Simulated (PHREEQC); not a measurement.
PHREEQC input (ion-association model, phreeqc.dat):

```
SOLUTION 1
  temp 20
  units mol/kgw
  pH 7 charge
  N(5) 0.0008
  Pb 0.0004
  Cl 0.044072
  Cu(2) 3.6e-05
  S(6) 3.2e-05
  Na 0.044
END
```

Output (species under 1e-10 mol/kgw left out):

```
Initial solution 1.

-----------------------------Solution composition------------------------------

	Elements           Molality       Moles

	Cl                4.407e-02   4.407e-02
	Cu(2)             3.600e-05   3.600e-05
	N(5)              8.000e-04   8.000e-04
	Na                4.400e-02   4.400e-02
	Pb                4.000e-04   4.000e-04
	S(6)              3.200e-05   3.200e-05

----------------------------Description of solution----------------------------

                                       pH  =   4.260      Charge balance
                                       pe  =   4.000
    Specific Conductance (µS/cm,  20°C)  = 4406
                        Density (g/cm³)  =   1.00016
                               Volume (L)  =   1.00255
                        Activity of water  =   0.998
                 Ionic strength (mol/kgw)  =   4.504e-02
                       Mass of water (kg)  =   1.000e+00
                 Total alkalinity (eq/kg)  =  -6.400e-05
                       Temperature (°C)  =  20.00
                  Electrical balance (eq)  =   2.779e-16
 Percent error, 100*(Cat-|An|)/(Cat+|An|)  =   0.00
                               Iterations  =   7
                                  Total H  = 1.110125e+02
                                  Total O  = 5.550874e+01

----------------------------Distribution of species----------------------------

                                               Log       Log       Log    mole V
   Species          Molality    Activity  Molality  Activity     Gamma  cm³/mol

   H+              6.397e-05   5.495e-05    -4.194    -4.260    -0.066      0.00
   OH-             1.517e-10   1.244e-10    -9.819    -9.905    -0.086     -4.12
   H2O             5.551e+01   9.985e-01     1.744    -0.001     0.000     18.05
Cl            4.407e-02
   Cl-             4.389e-02   3.609e-02    -1.358    -1.443    -0.085     18.07
   PbCl+           1.630e-04   1.350e-04    -3.788    -3.870    -0.082      7.86
   PbCl2           8.406e-06   8.494e-06    -5.075    -5.071     0.005     34.54
   CuCl+           1.572e-06   1.295e-06    -5.804    -5.888    -0.084      2.20
   PbCl3-          2.848e-07   2.360e-07    -6.545    -6.627    -0.082     65.46
   CuCl2           2.352e-08   2.376e-08    -7.629    -7.624     0.005     24.79
   PbCl4-2         8.321e-09   3.920e-09    -8.080    -8.407    -0.327    101.13
Cu(2)         3.600e-05
   Cu+2            3.436e-05   1.710e-05    -4.464    -4.767    -0.303    -26.12
   CuCl+           1.572e-06   1.295e-06    -5.804    -5.888    -0.084      2.20
   CuSO4           4.501e-08   4.548e-08    -7.347    -7.342     0.005     12.42
   CuCl2           2.352e-08   2.376e-08    -7.629    -7.624     0.005     24.79
   CuOH+           3.771e-09   3.108e-09    -8.424    -8.508    -0.084     (0)
   Cu(OH)2         1.168e-10   1.180e-10    -9.933    -9.928     0.005     (0)
N(5)          8.000e-04
   NO3-            7.988e-04   6.510e-04    -3.098    -3.186    -0.089     29.15
   PbNO3+          1.239e-06   1.026e-06    -5.907    -5.989    -0.082     (0)
Na            4.400e-02
   Na+             4.400e-02   3.660e-02    -1.357    -1.436    -0.080     -1.50
   NaSO4-          2.868e-06   2.396e-06    -5.542    -5.620    -0.078     15.44
Pb            4.000e-04
   Pb+2            2.262e-04   1.066e-04    -3.645    -3.972    -0.327    -15.02
   PbCl+           1.630e-04   1.350e-04    -3.788    -3.870    -0.082      7.86
   PbCl2           8.406e-06   8.494e-06    -5.075    -5.071     0.005     34.54
   PbNO3+          1.239e-06   1.026e-06    -5.907    -5.989    -0.082     (0)
   PbSO4           8.003e-07   8.086e-07    -6.097    -6.092     0.005     (0)
   PbCl3-          2.848e-07   2.360e-07    -6.545    -6.627    -0.082     65.46
   PbOH+           4.558e-08   3.777e-08    -7.341    -7.423    -0.082     (0)
   PbCl4-2         8.321e-09   3.920e-09    -8.080    -8.407    -0.327    101.13
   Pb2OH+3         4.900e-10   9.012e-11    -9.310   -10.045    -0.735     (0)
   Pb(SO4)2-2      1.215e-10   5.725e-11    -9.915   -10.242    -0.327     (0)
S(6)          3.200e-05
   SO4-2           2.821e-05   1.349e-05    -4.550    -4.870    -0.320     14.45
   NaSO4-          2.868e-06   2.396e-06    -5.542    -5.620    -0.078     15.44
   PbSO4           8.003e-07   8.086e-07    -6.097    -6.092     0.005     (0)
   HSO4-           7.818e-08   6.477e-08    -7.107    -7.189    -0.082     40.07
   CuSO4           4.501e-08   4.548e-08    -7.347    -7.342     0.005     12.42
   Pb(SO4)2-2      1.215e-10   5.725e-11    -9.915   -10.242    -0.327     (0)

------------------------------Saturation indices-------------------------------

  Phase               SI** log IAP   log K(293 K,   1 atm)

  Anglesite        -1.03     -8.84   -7.82  PbSO4
  H2(g)           -16.56    -19.65   -3.09  H2
  H2O(g)           -1.63     -0.00    1.63  H2O
  Halite           -4.44     -2.88    1.57  NaCl
  O2(g)           -51.87    -54.73   -2.85  O2
  Pb(OH)2          -3.78      4.55    8.32  Pb(OH)2

**For a gas, SI = log10(fugacity). Fugacity = pressure * phi / 1 atm.
  For ideal gases, phi = 1.
```

Precipitation was switched off in this run. Rows of some solids may be left out of the saturation table. The pe isn't typed and stays at its default of 4, so the indices of metals, sulfur and redox gases mean little.
